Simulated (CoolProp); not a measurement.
R1234ze(E) at 298.15 K and 1.41 MPa is throttled through a valve to 0.277 MPa with no heat exchange. Each further row changes one setting.

Values from CoolProp's reference Helmholtz-energy equation of state, Thol 2016.

```tsv
case	temperature change (K)	final phase	final density (kg/m³)
as stated	-18.1	two-phase, vapour fraction 0.138	100.0
outlet pressure 0.0831 MPa	-48.4	two-phase, vapour fraction 0.325	14.5
outlet pressure 0.36 MPa	-10.4	two-phase, vapour fraction 0.082	198
```
